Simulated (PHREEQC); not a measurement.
# Acid mine or pickling water: an equilibrium model

A made-up water analysis in mmol/kgw, 20 °C, pH 2.74, pe 11.1: Na 0.61; K 0.0621; Ca 1.69; Mg 4.84; Cl 4.9; S(6) 6.38; Cu(2) 0.0184; Ba 0.02.

Na is adjusted to close the charge balance.
Valence states are taken as typed.

All values are PHREEQC results (ion-association model, phreeqc.dat), not measurements.

This is a speciation only: nothing precipitates in the calculation.

Question: Estimate the ionic strength.

Answer: ionic strength 0.0239 mol/kgw.

Question: In which forms is Cu present?

Answer: Cu+2 78 %, CuSO4 22 % of the Cu.

Saturation is exceeded, for instance for Barite; the values hold only as long as no solid forms.
